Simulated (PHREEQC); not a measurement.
## Brackish or sea water

Synthetic water in mg/L, 25 °C, pH 6.75, pe 0.2: Na 5650; K 79.6; Ca 474; Mg 161; Cl 9980; S(6) as SO4 696; Alkalinity as HCO3 0.000307; Li 1.82; Ba 2.75.

Valence states are taken as typed.

Model: ion-association model, phreeqc.dat, run in PHREEQC.

Each row changes one thing in this solution. No solid was allowed to form.

```tsv
case	SO4-2 (mol/kgw)	NaSO4- (mol/kgw)	CaSO4 (mol/kgw)	MgSO4 (mol/kgw)	Ba+2 (mol/kgw)	KSO4- (mol/kgw)	SI of Gypsum (CaSO4:2H2O)	SI of Halite (NaCl)
as made	0.00475	0.00148	0.000631	0.000497	1.80e-5	1.59e-5	-0.85	-3.02
S(6) from 696 to 2090 mg/L	0.0147	0.00444	0.00171	0.00130	___	4.75e-5	-0.41	-3.03
Ba from 2.75 to 1.38 mg/L	0.00475	0.00148	0.000631	0.000498	___	1.59e-5	-0.85	-3.02
```

Question: Fill in the missing entries.

Answer: 
- S(6) from 696 to 2090 mg/L, Ba+2 (mol/kgw): 1.46e-5
- Ba from 2.75 to 1.38 mg/L, Ba+2 (mol/kgw): 9.02e-6

Complexes and solids missing from the database can't appear. Some of these states are supersaturated (in Barite, for instance).
